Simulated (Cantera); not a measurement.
Charge: 1 mol CH₃OH, 2.4 mol CO₂, 6.6 mol N₂, at 1330 Pa.

Equilibrium computed with Cantera from the NASA thermochemical tables; the gas is ideal and each condensed phase is pure. Candidate condensed phases: C, C₆H₆, C₇H₈, C₈H₁₈, H₂O; 136 gas species. Equilibrium is a limit: real reactors are often held back by kinetics, nucleation or transport. All values below are at 2452 °C.

Base state: N₂ 0.475, CO 0.217, H 0.109, O 0.0438, H₂ 0.0408, H₂O 0.0367, CO₂ 0.0288, OH 0.0258 (mole fractions); condensed: gas only.

Q: What changes in the equilibrium state with this change: CH₃OH replaced by CH₄?

A: 
```tsv
species	before	after
N₂	0.475	0.491
CO	0.217	0.235
H	0.109	0.123
O	0.0438	0.0259
O₂	0.0159	0.00557
CO₂	0.0288	0.0185
OH	0.0258	0.0172
H₂O	0.0367	0.0276
H₂	0.0408	0.0517
NO	0.00705	0.00425
N	1.18e-5	1.20e-5
```
